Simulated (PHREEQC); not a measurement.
PHREEQC input (ion-association model, wateq4f.dat):

```
SOLUTION 1
  temp 20
  units mol/kgw
  pH 7 charge
  Se(6) 0.095
  Na 0.190649
  Cl 0.102
  Fe(3) 0.034
END
```

Output (species under 1e-12 mol/kgw left out):

```
Initial solution 1.

-----------------------------Solution composition------------------------------

	Elements           Molality       Moles

	Cl                1.020e-01   1.020e-01
	Fe(3)             3.400e-02   3.400e-02
	Na                1.906e-01   1.906e-01
	Se(6)             9.500e-02   9.500e-02

----------------------------Description of solution----------------------------

                                       pH  =   2.250      Charge balance
                                       pe  =   4.000
                        Activity of water  =   0.993
                 Ionic strength (mol/kgw)  =   4.406e-01
                       Mass of water (kg)  =   1.000e+00
                 Total alkalinity (eq/kg)  =  -6.735e-02
                       Temperature (°C)  =  20.00
                  Electrical balance (eq)  =   8.089e-12
 Percent error, 100*(Cat-|An|)/(Cat+|An|)  =   0.00
                               Iterations  =  12
                                  Total H  = 1.110431e+02
                                  Total O  = 5.590185e+01

----------------------------Distribution of species----------------------------

                                               Log       Log       Log    mole V
   Species          Molality    Activity  Molality  Activity     Gamma  cm³/mol

   H+              7.309e-03   5.628e-03    -2.136    -2.250    -0.114      0.00
   OH-             1.858e-12   1.198e-12   -11.731   -11.922    -0.191     (0)
   H2O             5.551e+01   9.930e-01     1.744    -0.003     0.000     18.05
Cl            1.020e-01
   Cl-             9.315e-02   6.098e-02    -1.031    -1.215    -0.184     (0)
   FeCl+2          7.376e-03   1.677e-03    -2.132    -2.775    -0.643     (0)
   FeCl2+          7.323e-04   5.367e-04    -3.135    -3.270    -0.135     (0)
   FeCl3           2.957e-06   3.273e-06    -5.529    -5.485     0.044     (0)
Fe(3)         3.400e-02
   Fe+3            1.124e-02   1.070e-03    -1.949    -2.971    -1.022     (0)
   FeCl+2          7.376e-03   1.677e-03    -2.132    -2.775    -0.643     (0)
   FeOH+2          3.974e-03   9.036e-04    -2.401    -3.044    -0.643     (0)
   Fe2(OH)2+4      3.908e-03   2.711e-05    -2.408    -4.567    -2.159     (0)
   Fe3(OH)4+5      9.307e-04   3.942e-07    -3.031    -6.404    -3.373     (0)
   FeCl2+          7.323e-04   5.367e-04    -3.135    -3.270    -0.135     (0)
   Fe(OH)2+        6.211e-05   4.353e-05    -4.207    -4.361    -0.154     (0)
   FeCl3           2.957e-06   3.273e-06    -5.529    -5.485     0.044     (0)
   Fe(OH)3         7.162e-10   7.927e-10    -9.145    -9.101     0.044     (0)
Na            1.906e-01
   Na+             1.906e-01   1.361e-01    -0.720    -0.866    -0.146     (0)
Se(6)         9.500e-02
   SeO4-2          8.732e-02   2.520e-02    -1.059    -1.599    -0.540     (0)
   HSeO4-          7.679e-03   5.628e-03    -2.115    -2.250    -0.135     (0)

------------------------------Saturation indices-------------------------------

  Phase               SI** log IAP   log K(293 K,   1 atm)

  Fe(OH)2.7Cl.3     5.77      2.73   -3.04  Fe(OH)2.7Cl0.3
  Fe(OH)3(a)       -1.12      3.77    4.89  Fe(OH)3
  Goethite          4.59      3.77   -0.82  FeOOH
  H2(g)           -12.50    -15.63   -3.13  H2
  H2O(g)           -1.64     -0.00    1.64  H2O
  Halite           -3.65     -2.08    1.57  NaCl
  Hematite         11.17      7.55   -3.62  Fe2O3
  Maghemite         1.16      7.55    6.39  Fe2O3
  O2(g)           -59.92    -62.77   -2.85  O2

**For a gas, SI = log10(fugacity). Fugacity = pressure * phi / 1 atm.
  For ideal gases, phi = 1.
```

No solid was allowed to form. The solution is supersaturated, for example in Hematite (slow to form), Goethite (slow to form), so a real one may precipitate; this is no full list. Rows of some solids may be left out of the saturation table. The pe isn't typed and stays at its default of 4, so the indices of metals, sulfur and redox gases mean little.
